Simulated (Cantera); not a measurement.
A Cantera script and its output.

```python
import numpy as np
import cantera as ct

gas = ct.Solution("gri30.yaml")
gas.TPX = 550, 360000, {'C2H4': 1, 'O2': 3, 'N2': 11.3}
flame = ct.FreeFlame(gas, width=0.016)
flame.set_refine_criteria(ratio=3, slope=0.08, curve=0.16)
flame.transport_model = "mixture-averaged"
flame.solve(loglevel=0, auto=True)
z, T = flame.grid, flame.T
thick = (T[-1] - T[0]) / np.gradient(T, z).max()
show = ['C2H4', 'O2', 'CH2', 'NO2', 'CO', 'N2O']
print(f"laminar burning velocity  {flame.velocity[0] * 100:.3f} cm/s")
print(f"burnt temperature         {T[-1]:.1f} K")
print(f"thermal thickness         {thick * 1e3:.4f} mm")
print(f"grid points               {len(z)}")
z0 = z[flame.heat_release_rate.argmax()]
print(f"{'z/mm':>9s}{'T/K':>9s}{'u/(m/s)':>9s}" + "".join(f"{s:>11s}" for s in show))
rows = []
for k in (-3, -2, -1.5, -1, -0.5, -0.25, 0, 0.25, 0.5, 1, 2, 4, 8):
    zz = z0 + k * thick
    rows.append([k * thick, np.interp(zz, z, T), np.interp(zz, z, flame.velocity),
                 *(np.interp(zz, z, flame.X[gas.species_index(s)]) for s in show)])
    print(f"{rows[-1][0] * 1e3:9.3f}{rows[-1][1]:9.1f}{rows[-1][2]:9.3f}" + "".join(f"{x:11.3e}" for x in rows[-1][3:]))
```

Result:

```
laminar burning velocity  180.918 cm/s
burnt temperature         2534.8 K
thermal thickness         0.0735 mm
grid points               154
     z/mm      T/K  u/(m/s)       C2H4         O2        CH2        NO2         CO        N2O
   -0.221    550.0    1.810  6.534e-02  1.960e-01  4.528e-19  1.214e-11  8.958e-07  8.455e-14
   -0.147    550.4    1.812  6.529e-02  1.959e-01  5.378e-16  2.332e-10  1.392e-05  1.902e-12
   -0.110    552.4    1.821  6.519e-02  1.955e-01  4.813e-14  1.875e-09  9.558e-05  1.732e-11
   -0.074    567.9    1.878  6.472e-02  1.939e-01  7.783e-12  1.690e-08  7.495e-04  1.932e-10
   -0.037    804.7    2.698  5.635e-02  1.739e-01  1.979e-07  1.790e-07  1.247e-02  6.645e-09
   -0.018   1238.6    4.224  3.525e-02  1.348e-01  1.166e-05  1.010e-07  3.865e-02  3.285e-08
    0.000   1683.1    5.839  1.057e-02  8.847e-02  6.445e-05  2.426e-08  6.993e-02  1.041e-07
    0.018   1934.2    6.752  1.127e-03  5.715e-02  6.558e-05  9.274e-09  8.208e-02  2.171e-07
    0.037   2028.9    7.069  4.781e-05  4.186e-02  1.184e-05  1.083e-08  7.613e-02  3.283e-07
    0.074   2111.5    7.299  4.298e-08  3.110e-02  7.408e-08  1.515e-08  6.017e-02  4.137e-07
    0.147   2209.9    7.573  1.199e-12  2.502e-02  3.070e-11  2.045e-08  4.748e-02  4.182e-07
    0.294   2315.3    7.876  2.393e-19  2.083e-02  5.822e-15  3.150e-08  4.035e-02  4.368e-07
    0.588   2409.4    8.143  8.571e-24  1.711e-02  1.963e-15  5.186e-08  3.424e-02  4.658e-07
```

Model: GRI-Mech 3.0 (53 species, 325 reactions), integrated in Cantera. GRI-Mech 3.0 was tuned for natural gas; its chemistry of ethylene as a main component is partial and can be far from experiment. Burning velocities carry a grid error of a few per cent, more on coarse grids.
